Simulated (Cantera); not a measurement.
Standard-state values (1 bar) from the NASA 1993 polynomials, evaluated with Cantera. Values are per mole of reaction as written; species without (g) are pure solids or liquids, kept so even where they would boil at 1 bar.

Task: Between 798 and 1048 K, where is each reaction favourable under standard conditions?
- 3 H2(g) + 2 O3(g) + 6 Cs = 6 CsOH

Result: 
- 3 H2(g) + 2 O3(g) + 6 Cs = 6 CsOH: ΔG° is -2199 kJ at 798 K and -2055 kJ at 1048 K; it stays negative (K > 1). ΔH° is -2643 kJ and ΔS° -561 J/K at 1048 K.
